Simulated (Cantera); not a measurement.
A perfectly stirred reactor is fed with C2H6 : O2 : N2 = 0.01 : 0.02 : 1 (molar parts), at 750 Torr; it is held at 925 K, and followed from long to short residence time.

Detailed kinetics in Cantera: GRI-Mech 3.0 (53 species, 325 reactions). The temperature is held fixed by assumption; the heat of reaction is taken as removed at once.

```
quantity                   before     after
-----------------------  --------  --------
x(C2H6) at τ = 4.50 s    0.000786  0.000622
x(O2) at τ = 4.50 s       0.00205   0.00190
x(NO) at τ = 4.50 s        <1e-12  2.73e-12
x(CH2CO) at τ = 4.50 s   0.000119   8.51e-5
x(HCO) at τ = 4.50 s      3.62e-9   3.77e-9
x(C2H6) at τ = 0.130 s    0.00971   0.00971
x(O2) at τ = 0.130 s       0.0194    0.0194
x(NO) at τ = 0.130 s       <1e-12    <1e-12
x(CH2CO) at τ = 0.130 s    <1e-12  3.08e-12
x(HCO) at τ = 0.130 s      <1e-12    <1e-12
```

**Question.** What was changed between the two runs?
A) temperature 925 to 1400 K
B) pressure from 750 Torr to 6380 Torr
C) temperature 925 to 950 K
D) temperature 925 to 1223 K

**Answer.** C, temperature 925 to 950 K
